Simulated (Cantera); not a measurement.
## Dilute partial oxidation

A perfectly stirred reactor is fed with C2H4 : O2 : N2 = 0.019 : 0.0056 : 1 (molar parts), equivalence ratio 10, at 100000 Pa; it is held at 998 K, and followed from long to short residence time.

Computed with Cantera and GRI-Mech 3.0 (53 species, 325 reactions). GRI-Mech 3.0 was tuned for natural gas; its chemistry of ethylene as a main component is partial and can be far from experiment. GRI-Mech 3.0 stops at C3 and has no aromatics, soot or wall deposition, so with more carbon than oxygen in the feed, carbon stays in small species such as C2H2 where larger ones or solid carbon would form.

| τ (s) | x C2H4 | x O2 | x C2H6 | x HCO | x CH3 | x HCN | x H |
|---|---|---|---|---|---|---|---|
| 1.3 | 0.0121 | 0.000279 | 0.000290 | 8.19e-9 | 2.45e-6 | 1.06e-10 | 1.48e-7 |
| 0.69 | 0.0127 | 0.000407 | 0.000296 | 1.42e-8 | 3.16e-6 | 1.08e-10 | 1.97e-7 |
| 0.37 | 0.0132 | 0.000575 | 0.000292 | 2.38e-8 | 4.02e-6 | 1.12e-10 | 2.64e-7 |
| 0.20 | 0.0137 | 0.000787 | 0.000281 | 3.89e-8 | 5.05e-6 | 1.18e-10 | 3.56e-7 |
| 0.11 | 0.0141 | 0.00104 | 0.000265 | 6.12e-8 | 6.26e-6 | 1.25e-10 | 4.79e-7 |
| 0.057 | 0.0146 | 0.00138 | 0.000242 | 9.79e-8 | 7.85e-6 | 1.34e-10 | 6.64e-7 |
| 0.031 | 0.0150 | 0.00177 | 0.000217 | 1.46e-7 | 9.56e-6 | 1.38e-10 | 8.95e-7 |
| 0.017 | 0.0155 | 0.00221 | 0.000189 | 2.07e-7 | 1.14e-5 | 1.36e-10 | 1.19e-6 |
| 0.0089 | 0.0160 | 0.00277 | 0.000156 | 2.84e-7 | 1.36e-5 | 1.24e-10 | 1.57e-6 |
| 0.0048 | 0.0165 | 0.00337 | 0.000123 | 3.53e-7 | 1.55e-5 | 1.02e-10 | 1.96e-6 |
| 0.0026 | 0.0171 | 0.00399 | 9.00e-5 | 3.94e-7 | 1.72e-5 | 7.21e-11 | 2.32e-6 |
x: mole fraction; the columns are a selection and need not sum to one.
